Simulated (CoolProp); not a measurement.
Isopentane at 266.34 K and 0.012 MPa is compressed adiabatically to 0.0704 MPa with isentropic efficiency 0.6. Each further row changes one setting.

Model: reference Helmholtz-energy equation of state, Lemmon 2006, in CoolProp. It is a short technical equation, of lower accuracy than the large ones.

```
case             work (kJ/kg)  final temperature (K)  final density (kg/m³)
---------------  ------------  ---------------------  ---------------------
as stated                95.3                      ?                      ?
efficiency 1             57.2                      ?                      ?
efficiency 0.65             ?                      ?                      ?
```

Problem. Some entries are withheld; supply them.

Solution. 
- as stated, final temperature (K): 325.8
- as stated, final density (kg/m³): 1.92
- efficiency 1, final temperature (K): 304.1
- efficiency 1, final density (kg/m³): 2.07
- efficiency 0.65, work (kJ/kg): 88.0
- efficiency 0.65, final temperature (K): 321.7
- efficiency 0.65, final density (kg/m³): 1.95
